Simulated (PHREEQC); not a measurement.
PHREEQC input (ion-association model, phreeqc.dat):

```
SOLUTION 1
  temp 20
  units mmol/kgw
  pH 7 charge
  Cl 9.4
  Cu(2) 3.7
END
```

Output (species under 1e-12 mol/kgw left out):

```
Initial solution 1.

-----------------------------Solution composition------------------------------

	Elements           Molality       Moles

	Cl                9.400e-03   9.400e-03
	Cu(2)             3.700e-03   3.700e-03

----------------------------Description of solution----------------------------

                                       pH  =   2.742      Charge balance
                                       pe  =   4.000
    Specific Conductance (µS/cm,  20°C)  = 1465
                        Density (g/cm³)  =   0.99870
                               Volume (L)  =   1.00187
                        Activity of water  =   1.000
                 Ionic strength (mol/kgw)  =   1.301e-02
                       Mass of water (kg)  =   1.000e+00
                 Total alkalinity (eq/kg)  =  -2.000e-03
                       Temperature (°C)  =  20.00
                  Electrical balance (eq)  =   8.317e-16
 Percent error, 100*(Cat-|An|)/(Cat+|An|)  =   0.00
                               Iterations  =  10
                                  Total H  = 1.110144e+02
                                  Total O  = 5.550622e+01

----------------------------Distribution of species----------------------------

                                               Log       Log       Log    mole V
   Species          Molality    Activity  Molality  Activity     Gamma  cm³/mol

   H+              2.000e-03   1.811e-03    -2.699    -2.742    -0.043      0.00
   OH-             4.250e-12   3.779e-12   -11.372   -11.423    -0.051     -4.24
   H2O             5.551e+01   9.997e-01     1.744    -0.000     0.000     18.05
Cl            9.400e-03
   Cl-             9.353e-03   8.325e-03    -2.029    -2.080    -0.051     17.98
   CuCl+           4.642e-05   4.135e-05    -4.333    -4.384    -0.050      2.10
   CuCl2           1.745e-07   1.750e-07    -6.758    -6.757     0.001     24.79
   CuCl3-          5.302e-12   4.724e-12   -11.276   -11.326    -0.050     (0)
Cu(2)         3.700e-03
   Cu+2            3.653e-03   2.367e-03    -2.437    -2.626    -0.188    -26.34
   CuCl+           4.642e-05   4.135e-05    -4.333    -4.384    -0.050      2.10
   CuCl2           1.745e-07   1.750e-07    -6.758    -6.757     0.001     24.79
   CuOH+           1.467e-08   1.307e-08    -7.834    -7.884    -0.050     (0)
   Cu2(OH)2+2      7.137e-11   4.511e-11   -10.147   -10.346    -0.199     (0)
   Cu(OH)2         1.503e-11   1.508e-11   -10.823   -10.822     0.001     (0)
   CuCl3-          5.302e-12   4.724e-12   -11.276   -11.326    -0.050     (0)

------------------------------Saturation indices-------------------------------

  Phase               SI** log IAP   log K(293 K,   1 atm)

  H2(g)           -13.52    -16.61   -3.09  H2
  H2O(g)           -1.63     -0.00    1.63  H2O
  O2(g)           -57.94    -60.80   -2.85  O2

**For a gas, SI = log10(fugacity). Fugacity = pressure * phi / 1 atm.
  For ideal gases, phi = 1.
```

This is a speciation only: nothing precipitates in the calculation. Complexes and solids missing from the database can't appear. Rows of some solids may be left out of the saturation table. The pe isn't typed and stays at its default of 4, so the indices of metals, sulfur and redox gases mean little.
